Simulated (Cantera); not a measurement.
Input: 1 mol Ti(OiPr)4, 39 mol NH3, 5.3 mol H2, at 20.0 mbar.

Method: chemical equilibrium by Gibbs-energy minimisation in Cantera with the NASA 1993 tables (ideal gas, pure condensed phases). Candidate condensed phases: C, C6H6, C7H8, C8H18, H2O, Ti, TiC, TiN, TiO, TiO2, Ti2O3, Ti3O5, Ti4O7; 139 gas species. The feed counts by its element totals alone. TiN, TiC: taken at fixed stoichiometry. Condensed phases not in the tables: solid solutions among these carbides, nitrides and lower oxides. Rates play no part.

x: gas mole fraction; n: condensed amount in mol.

```json
[
 {"T (K)": "1225", "x H2": "0.772", "x N2": "0.189", "x CO": "0.0397", "x H": "1.94e-6", "x HCN": "3.73e-5", "x C2H2 (acetylene)": "1.25e-7", "n C(graphite)": "7.98", "n TiN(s)": "1.00", "n TiC(s)": "0"},
 {"T (K)": "1325", "x H2": "0.772", "x N2": "0.188", "x CO": "0.0397", "x H": "___", "x HCN": "___", "x C2H2 (acetylene)": "___", "n C(graphite)": "7.98", "n TiN(s)": "1.00", "n TiC(s)": "0"},
 {"T (K)": "1425", "x H2": "0.772", "x N2": "0.188", "x CO": "0.0397", "x H": "___", "x HCN": "___", "x C2H2 (acetylene)": "___", "n C(graphite)": "7.97", "n TiN(s)": "1.00", "n TiC(s)": "0"},
 {"T (K)": "1525", "x H2": "0.768", "x N2": "0.192", "x CO": "0.0395", "x H": "0.000147", "x HCN": "0.000483", "x C2H2 (acetylene)": "9.28e-6", "n C(graphite)": "6.95", "n TiN(s)": "0", "n TiC(s)": "1.00"},
 {"T (K)": "1625", "x H2": "0.767", "x N2": "0.192", "x CO": "0.0395", "x H": "0.000437", "x HCN": "0.000915", "x C2H2 (acetylene)": "2.73e-5", "n C(graphite)": "6.90", "n TiN(s)": "0", "n TiC(s)": "1.00"},
 {"T (K)": "1725", "x H2": "0.766", "x N2": "0.192", "x CO": "0.0395", "x H": "0.00115", "x HCN": "0.00161", "x C2H2 (acetylene)": "7.06e-5", "n C(graphite)": "6.82", "n TiN(s)": "0", "n TiC(s)": "1.00"},
 {"T (K)": "1825", "x H2": "0.764", "x N2": "0.191", "x CO": "0.0394", "x H": "0.00272", "x HCN": "0.00264", "x C2H2 (acetylene)": "0.000164", "n C(graphite)": "6.69", "n TiN(s)": "0", "n TiC(s)": "1.00"}
]
```

What belongs in the gaps?


- 1325, x H: 1.02e-5
- 1325, x HCN: 9.95e-5
- 1325, x C2H2 (acetylene): 6.57e-7
- 1425, x H: 4.24e-5
- 1425, x HCN: 0.000231
- 1425, x C2H2 (acetylene): 2.72e-6
